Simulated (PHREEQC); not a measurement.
Solution A (0.0084 mol/kgw NH3, 0.023 mol/kgw CO2 and 0.00054 mol/kgw (CH3)4NCl) is mixed with solution B (0.0025 mol/kgw Na2HPO4, 0.0053 mol/kgw (NH4)2HPO4 and 0.00015 mol/kgw NaAsO2) at 55 °C; shares are by mass of water, 1 kg in all. The system is closed to oxygen. The system is closed to CO2. The run lets Arsenolite, Halite, Nahcolite, Natron precipitate or redissolve, and no other solid.

The numbers come from PHREEQC with the ion-association model, wateq4f.dat.

Task: Predict pH, H3AsO3 (mol/kgw), HPO4-2 (mol/kgw) at share of solution B = 0.2, 0.9, 1.

Result: 
```
share of solution B    pH  H3AsO3 (mol/kgw)  HPO4-2 (mol/kgw)
-------------------  ----  ----------------  ----------------
0.2                  6.13           2.99e-5          0.000187
0.9                  7.37          0.000128           0.00505
1                    7.66          0.000136           0.00649
```

Complexes and solids missing from the database can't appear. (CH3)4N+ isn't in the database: it is added as a free cation with an ion size of 4 Å. H3PO4, which wateq4f.dat lacks, is added to it with the constant of phreeqc.dat. At this temperature some constants are extrapolated from 25 °C, and those without enthalpy data are left unchanged.
